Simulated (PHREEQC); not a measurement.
Consider water at 68 °C with 0.0042 mol NH4HS, 0.012 mol Li2CO3 and 1.5 mol NaI per kg of water. Closed to the air; pH follows from the charge balance.

All values are PHREEQC results (ion-association model, wateq4f.dat), not measurements.

This is a speciation only: nothing precipitates in the calculation.

Task: What pH, activity of water does the model give?

Result: pH 8.55; activity of water 0.948.

Task: In which forms is C present?

Result: NaCO3- 72 %, HCO3- 20 %, NaHCO3 5.3 %, CO3-2 2.3 % of the C.

Ionic strength above about 0.7 mol/kgw puts this run outside the model's range. Away from 25 °C the constants follow the database's enthalpies or fits; those with neither stay at their 25 °C values. The polysulfide entries of wateq4f.dat were taken out for this run.
